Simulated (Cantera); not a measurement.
A freely propagating, adiabatic, planar premixed flame of CH₄ : O₂ : N₂ = 1 : 1.67 : 5.17 (molar parts), equivalence ratio 1.2, unburnt at 475 K and 0.132 atm; mixture-averaged transport, grid criteria slope 0.08 and curve 0.16, no radiation.

Model: GRI-Mech 3.0 (53 species, 325 reactions), integrated in Cantera. Burning velocities carry a grid error of a few per cent, more on coarse grids.

Predict: laminar burning velocity; thermal thickness; peak x(H₂O₂); peak x(CO); peak x(CH₂O); peak x(C₂H₆).


| Property | Result |
|---|---|
| laminar burning velocity | 144 cm/s |
| thermal thickness | 1.83 mm |
| peak x(H₂O₂) | 3.38e-6 |
| peak x(CO) | 0.0817 |
| peak x(CH₂O) | 0.00134 |
| peak x(C₂H₆) | 0.00171 |
